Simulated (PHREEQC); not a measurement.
Part of a PHREEQC output (ion-association model, wateq4f.dat) (species under 1e-09 mol/kgw left out):

```
Initial solution 1.

-----------------------------Solution composition------------------------------

	Elements           Molality       Moles

	Ag                3.600e-02   3.600e-02
	N(5)              3.600e-02   3.600e-02

----------------------------Description of solution----------------------------

                                       pH  =   6.721      Charge balance
                                       pe  =   4.000
                        Activity of water  =   0.999
                 Ionic strength (mol/kgw)  =   3.555e-02
                       Mass of water (kg)  =   1.000e+00
                 Total alkalinity (eq/kg)  =   1.162e-17
                       Temperature (°C)  =  25.00
                  Electrical balance (eq)  =  -1.502e-15
 Percent error, 100*(Cat-|An|)/(Cat+|An|)  =  -0.00
                               Iterations  =   4
                                  Total H  = 1.110124e+02
                                  Total O  = 5.561422e+01

----------------------------Distribution of species----------------------------

                                               Log       Log       Log    mole V
   Species          Molality    Activity  Molality  Activity     Gamma  cm³/mol

   H+              2.190e-07   1.900e-07    -6.660    -6.721    -0.062      0.00
   OH-             6.314e-08   5.264e-08    -7.200    -7.279    -0.079     (0)
   H2O             5.551e+01   9.988e-01     1.744    -0.001     0.000     18.07
Ag            3.600e-02
   Ag+             3.555e-02   2.988e-02    -1.449    -1.525    -0.075     (0)
   AgNO3           4.483e-04   4.520e-04    -3.348    -3.345     0.004     (0)
   AgOH            1.558e-07   1.571e-07    -6.807    -6.804     0.004     (0)
N(5)          3.600e-02
   NO3-            3.555e-02   2.950e-02    -1.449    -1.530    -0.081     (0)
   AgNO3           4.483e-04   4.520e-04    -3.348    -3.345     0.004     (0)

------------------------------Saturation indices-------------------------------

  Phase               SI** log IAP   log K(298 K,   1 atm)

  Ag2O             -2.19     10.39   12.58  Ag2O
  AgMetal           7.99     -5.52  -13.51  Ag
  H2(g)           -21.44    -24.59   -3.15  H2
  H2O(g)           -1.51     -0.00    1.51  H2O
  O2(g)           -40.30    -43.20   -2.89  O2

**For a gas, SI = log10(fugacity). Fugacity = pressure * phi / 1 atm.
  For ideal gases, phi = 1.
```

Q: What share of the Ag does its main species hold, and what mean charge does dissolved Ag carry?

A: Ag+ holds 99 % of the Ag; over all its species the charge per Ag is 0.99.

This is a speciation only: nothing precipitates in the calculation. Rows of some solids may be left out of the saturation table. The pe isn't typed and stays at its default of 4, so the indices of metals, sulfur and redox gases mean little.
